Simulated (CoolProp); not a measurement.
The fluid at 337.35 K and 0.0203 MPa expands adiabatically to 0.00181 MPa with isentropic efficiency 0.9. The same conditions are run with several fluids, on thermodynamics alone (safety and materials aside).

The numbers come from the reference Helmholtz-energy equation of state of each fluid (water: Wagner 2002; isopentane: Lemmon 2006; R236EA: Rui 2013; ethylene: Smukala 2000; CH3F (R41): Lemmon 2006) in CoolProp.

```
fluid       work (kJ/kg)  final temperature (K)                       final phase  final density (kg/m³)
----------  ------------  ---------------------  --------------------------------  ---------------------
water                295                  289.1  two-phase, vapour fraction 0.915                 0.0148
isopentane          78.0                  291.8                               gas                 0.0539
R236EA              37.2                  294.6                               gas                  0.112
ethylene             173                  219.4                               gas                 0.0278
CH3F (R41)           138                  208.1                               gas                 0.0356
```
